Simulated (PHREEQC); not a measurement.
Part of a PHREEQC output (ion-association model, phreeqc.dat) (species under 1e-09 mol/kgw left out):

```
Initial solution 1.

-----------------------------Solution composition------------------------------

	Elements           Molality       Moles

	Cl                4.150e-04   4.150e-04
	F                 1.004e-01   1.004e-01
	N(-3)             1.900e-04   1.900e-04

----------------------------Description of solution----------------------------

                                       pH  =   2.027      Charge balance
                                       pe  =   4.000
    Specific Conductance (µS/cm,  20°C)  = 3358
                        Density (g/cm³)  =   0.99910
                               Volume (L)  =   1.00293
                        Activity of water  =   0.998
                 Ionic strength (mol/kgw)  =   1.048e-02
                       Mass of water (kg)  =   1.000e+00
                 Total alkalinity (eq/kg)  =  -1.006e-01
                       Temperature (°C)  =  20.00
                  Electrical balance (eq)  =  -6.572e-11
 Percent error, 100*(Cat-|An|)/(Cat+|An|)  =  -0.00
                               Iterations  =   8
                                  Total H  = 1.111138e+02
                                  Total O  = 5.550622e+01

----------------------------Distribution of species----------------------------

                                               Log       Log       Log    mole V
   Species          Molality    Activity  Molality  Activity     Gamma  cm³/mol

   H+              1.029e-02   9.390e-03    -1.988    -2.027    -0.040      0.00
   H2O             5.551e+01   9.982e-01     1.744    -0.001     0.000     18.05
Cl            4.150e-04
   Cl-             4.150e-04   3.733e-04    -3.382    -3.428    -0.046     17.97
F             1.004e-01
   HF              8.786e-02   8.807e-02    -1.056    -1.055     0.001     12.26
   F-              7.606e-03   6.836e-03    -2.119    -2.165    -0.046     -1.32
   HF2-            2.459e-03   2.215e-03    -2.609    -2.655    -0.045     21.87
N(-3)         1.900e-04
   NH4+            1.900e-04   1.702e-04    -3.721    -3.769    -0.048     17.85

------------------------------Saturation indices-------------------------------

  Phase               SI** log IAP   log K(293 K,   1 atm)

  H2(g)           -12.09    -15.18   -3.09  H2
  H2O(g)           -1.63     -0.00    1.63  H2O
  NH3(g)          -13.04    -11.14    1.90  NH3
  O2(g)           -60.80    -63.66   -2.85  O2

**For a gas, SI = log10(fugacity). Fugacity = pressure * phi / 1 atm.
  For ideal gases, phi = 1.
```

Problem. What share of the F does its main species hold, and what mean charge does dissolved F carry?

Solution. HF holds 88 % of the F; over all its species the charge per F is -0.10.

No solid was allowed to form. Rows of some solids may be left out of the saturation table. The pe isn't typed and stays at its default of 4, so the indices of metals, sulfur and redox gases mean little. The printed conductance leaves out ions that have no diffusion coefficient in the database.
